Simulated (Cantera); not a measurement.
Input (Python, Cantera) and output of one run.

```python
import numpy as np
import cantera as ct

gas_names = """
    H HO2 H2 H2O H2O2 O OH O2 O3 Si SiH SiH2 SiH3 SiH4 SiO SiO2 Si2 Si3
""".split()
cond_names = """
    H2O(s) H2O(L) Si(cr) Si(L) SiO2(Lqz) SiO2(hqz) SiO2(L)
""".split()


# ... load() reads the species with a 1 bar reference pressure and builds the phases ...
atoms = {
    'SiO2': {'Si': 1, 'O': 2},
    'H2': {'H': 2},
}
top_T = {}  # K; cautious upper limits of use, not melting points


# ... equilibrate(T, P, feed) seeds the gas with the atoms and calls Mixture.equilibrate('TP', solver="vcs", rtol=1e-11, max_steps=5000) ...
results = []
feed = {'SiO2': 1, 'H2': 17}  # mol
for P in [10, 36, 130, 460, 1700, 6000, 22000, 77000, 280000, 1000000]:
    for T in [1250, 1300, 1350, 1400, 1450, 1500, 1550, 1600, 1650, 1700, 1750, 1800, 1850]:
        mix = equilibrate(T, P, feed)
        results.append((T, P, feed, dict(zip(mix.species_names, mix.species_moles))))

for T, P, feed, n in results:
    print(f"{T:7g} {P:10.4g}  " + (" + ".join(c for c in cond_names if n.get(c, 0) > 1e-12) or "gas only"))
```

It prints:

```
   1250         10  SiO2(hqz)
   1300         10  SiO2(hqz)
   1350         10  SiO2(hqz)
   1400         10  SiO2(hqz)
   1450         10  SiO2(hqz)
   1500         10  SiO2(hqz)
   1550         10  SiO2(hqz)
   1600         10  SiO2(hqz)
   1650         10  SiO2(hqz)
   1700         10  SiO2(L)
   1750         10  gas only
   1800         10  gas only
   1850         10  gas only
   1250         36  SiO2(hqz)
   1300         36  SiO2(hqz)
   1350         36  SiO2(hqz)
   1400         36  SiO2(hqz)
   1450         36  SiO2(hqz)
   1500         36  SiO2(hqz)
   1550         36  SiO2(hqz)
   1600         36  SiO2(hqz)
   1650         36  SiO2(hqz)
   1700         36  SiO2(L)
   1750         36  SiO2(L)
   1800         36  gas only
   1850         36  gas only
   1250        130  SiO2(hqz)
   1300        130  SiO2(hqz)
   1350        130  SiO2(hqz)
   1400        130  SiO2(hqz)
   1450        130  SiO2(hqz)
   1500        130  SiO2(hqz)
   1550        130  SiO2(hqz)
   1600        130  SiO2(hqz)
   1650        130  SiO2(hqz)
   1700        130  SiO2(L)
   1750        130  SiO2(L)
   1800        130  SiO2(L)
   1850        130  gas only
   1250        460  SiO2(hqz)
   1300        460  SiO2(hqz)
   1350        460  SiO2(hqz)
   1400        460  SiO2(hqz)
   1450        460  SiO2(hqz)
   1500        460  SiO2(hqz)
   1550        460  SiO2(hqz)
   1600        460  SiO2(hqz)
   1650        460  SiO2(hqz)
   1700        460  SiO2(L)
   1750        460  SiO2(L)
   1800        460  SiO2(L)
   1850        460  SiO2(L)
   1250       1700  SiO2(hqz)
   1300       1700  SiO2(hqz)
   1350       1700  SiO2(hqz)
   1400       1700  SiO2(hqz)
   1450       1700  SiO2(hqz)
   1500       1700  SiO2(hqz)
   1550       1700  SiO2(hqz)
   1600       1700  SiO2(hqz)
   1650       1700  SiO2(hqz)
   1700       1700  SiO2(L)
   1750       1700  SiO2(L)
   1800       1700  SiO2(L)
   1850       1700  SiO2(L)
   1250       6000  SiO2(hqz)
   1300       6000  SiO2(hqz)
   1350       6000  SiO2(hqz)
   1400       6000  SiO2(hqz)
   1450       6000  SiO2(hqz)
   1500       6000  SiO2(hqz)
   1550       6000  SiO2(hqz)
   1600       6000  SiO2(hqz)
   1650       6000  SiO2(hqz)
   1700       6000  SiO2(L)
   1750       6000  SiO2(L)
   1800       6000  SiO2(L)
   1850       6000  SiO2(L)
   1250    2.2e+04  SiO2(hqz)
   1300    2.2e+04  SiO2(hqz)
   1350    2.2e+04  SiO2(hqz)
   1400    2.2e+04  SiO2(hqz)
   1450    2.2e+04  SiO2(hqz)
   1500    2.2e+04  SiO2(hqz)
   1550    2.2e+04  SiO2(hqz)
   1600    2.2e+04  SiO2(hqz)
   1650    2.2e+04  SiO2(hqz)
   1700    2.2e+04  SiO2(L)
   1750    2.2e+04  SiO2(L)
   1800    2.2e+04  SiO2(L)
   1850    2.2e+04  SiO2(L)
   1250    7.7e+04  SiO2(hqz)
   1300    7.7e+04  SiO2(hqz)
   1350    7.7e+04  SiO2(hqz)
   1400    7.7e+04  SiO2(hqz)
   1450    7.7e+04  SiO2(hqz)
   1500    7.7e+04  SiO2(hqz)
   1550    7.7e+04  SiO2(hqz)
   1600    7.7e+04  SiO2(hqz)
   1650    7.7e+04  SiO2(hqz)
   1700    7.7e+04  SiO2(L)
   1750    7.7e+04  SiO2(L)
   1800    7.7e+04  SiO2(L)
   1850    7.7e+04  SiO2(L)
   1250    2.8e+05  SiO2(hqz)
   1300    2.8e+05  SiO2(hqz)
   1350    2.8e+05  SiO2(hqz)
   1400    2.8e+05  SiO2(hqz)
   1450    2.8e+05  SiO2(hqz)
   1500    2.8e+05  SiO2(hqz)
   1550    2.8e+05  SiO2(hqz)
   1600    2.8e+05  SiO2(hqz)
   1650    2.8e+05  SiO2(hqz)
   1700    2.8e+05  SiO2(L)
   1750    2.8e+05  SiO2(L)
   1800    2.8e+05  SiO2(L)
   1850    2.8e+05  SiO2(L)
   1250      1e+06  SiO2(hqz)
   1300      1e+06  SiO2(hqz)
   1350      1e+06  SiO2(hqz)
   1400      1e+06  SiO2(hqz)
   1450      1e+06  SiO2(hqz)
   1500      1e+06  SiO2(hqz)
   1550      1e+06  SiO2(hqz)
   1600      1e+06  SiO2(hqz)
   1650      1e+06  SiO2(hqz)
   1700      1e+06  SiO2(L)
   1750      1e+06  SiO2(L)
   1800      1e+06  SiO2(L)
   1850      1e+06  SiO2(L)
```

Cantera equilibrium calculation (NASA polynomials, part measured and part estimated; ideal gas, pure solids and liquids). The tables hold silica as quartz up to 1696 K and as liquid above; real silica turns to tridymite and cristobalite and melts near 1996 K.
